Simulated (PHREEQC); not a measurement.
PHREEQC input (ion-association model, phreeqc.dat):

```
SOLUTION 1
  temp 25
  units mmol/kgw
  pH 2.62
  pe 9.3
  Na 9.29
  K 0.075
  Ca 0.681
  Mg 0.0675
  Cl 1.21
  S(6) 7.11
  F 0.00187
  Br 0.0105
END
```

Output (species under 1e-12 mol/kgw left out):

```
Initial solution 1.

-----------------------------Solution composition------------------------------

	Elements           Molality       Moles

	Br                1.050e-05   1.050e-05
	Ca                6.810e-04   6.810e-04
	Cl                1.210e-03   1.210e-03
	F                 1.870e-06   1.870e-06
	K                 7.500e-05   7.500e-05
	Mg                6.750e-05   6.750e-05
	Na                9.290e-03   9.290e-03
	S(6)              7.110e-03   7.110e-03

----------------------------Description of solution----------------------------

                                       pH  =   2.620
                                       pe  =   9.300
    Specific Conductance (µS/cm,  25°C)  = 2235
                        Density (g/cm³)  =   0.99789
                               Volume (L)  =   1.00309
                        Activity of water  =   1.000
                 Ionic strength (mol/kgw)  =   1.987e-02
                       Mass of water (kg)  =   1.000e+00
                 Total alkalinity (eq/kg)  =  -3.612e-03
                       Temperature (°C)  =  25.00
                  Electrical balance (eq)  =  -9.680e-04
 Percent error, 100*(Cat-|An|)/(Cat+|An|)  =  -3.59
                               Iterations  =   4
                                  Total H  = 1.110160e+02
                                  Total O  = 5.553466e+01

----------------------------Distribution of species----------------------------

                                               Log       Log       Log    mole V
   Species          Molality    Activity  Molality  Activity     Gamma  cm³/mol

   H+              2.696e-03   2.399e-03    -2.569    -2.620    -0.051      0.00
   OH-             4.864e-12   4.218e-12   -11.313   -11.375    -0.062     -3.98
   H2O             5.551e+01   9.996e-01     1.744    -0.000     0.000     18.07
Br            1.050e-05
   Br-             1.050e-05   9.080e-06    -4.979    -5.042    -0.063     24.66
Ca            6.810e-04
   Ca+2            5.003e-04   2.945e-04    -3.301    -3.531    -0.230    -17.82
   CaSO4           1.774e-04   1.783e-04    -3.751    -3.749     0.002      7.50
   CaHSO4+         3.227e-06   2.811e-06    -5.491    -5.551    -0.060     (0)
Cl            1.210e-03
   Cl-             1.210e-03   1.051e-03    -2.917    -2.978    -0.061     18.18
F             1.870e-06
   HF              1.413e-06   1.419e-06    -5.850    -5.848     0.002     12.50
   F-              4.548e-07   3.944e-07    -6.342    -6.404    -0.062     -1.21
   NaF             1.802e-09   1.811e-09    -8.744    -8.742     0.002      7.26
   MgF+            8.154e-10   7.110e-10    -9.089    -9.148    -0.059    -10.49
   HF2-            2.466e-12   2.148e-12   -11.608   -11.668    -0.060     22.16
K             7.500e-05
   K+              7.326e-05   6.358e-05    -4.135    -4.197    -0.062      9.10
   KSO4-           1.736e-06   1.521e-06    -5.760    -5.818    -0.058     34.21
Mg            6.750e-05
   Mg+2            4.583e-05   2.728e-05    -4.339    -4.564    -0.225    -21.50
   MgSO4           2.167e-05   2.177e-05    -4.664    -4.662     0.002      5.84
   MgF+            8.154e-10   7.110e-10    -9.089    -9.148    -0.059    -10.49
Na            9.290e-03
   Na+             9.135e-03   7.977e-03    -2.039    -2.098    -0.059     -1.32
   NaSO4-          1.554e-04   1.361e-04    -3.809    -3.866    -0.058     14.69
   NaF             1.802e-09   1.811e-09    -8.744    -8.742     0.002      7.26
S(6)          7.110e-03
   SO4-2           5.839e-03   3.404e-03    -2.234    -2.468    -0.234     14.92
   HSO4-           9.116e-04   7.940e-04    -3.040    -3.100    -0.060     40.38
   CaSO4           1.774e-04   1.783e-04    -3.751    -3.749     0.002      7.50
   NaSO4-          1.554e-04   1.361e-04    -3.809    -3.866    -0.058     14.69
   MgSO4           2.167e-05   2.177e-05    -4.664    -4.662     0.002      5.84
   CaHSO4+         3.227e-06   2.811e-06    -5.491    -5.551    -0.060     (0)
   KSO4-           1.736e-06   1.521e-06    -5.760    -5.818    -0.058     34.21

------------------------------Saturation indices-------------------------------

  Phase               SI** log IAP   log K(298 K,   1 atm)

  Fluorite         -5.74    -16.34  -10.60  CaF2
  Gypsum           -1.42     -6.00   -4.58  CaSO4:2H2O
  H2(g)           -23.89    -26.99   -3.10  H2
  H2O(g)           -1.50     -0.00    1.50  H2O
  Halite           -6.65     -5.08    1.57  NaCl
  O2(g)           -35.51    -38.40   -2.89  O2
  Sylvite          -8.08     -7.18    0.90  KCl

**For a gas, SI = log10(fugacity). Fugacity = pressure * phi / 1 atm.
  For ideal gases, phi = 1.
```

Precipitation was switched off in this run. Rows of some solids may be left out of the saturation table.
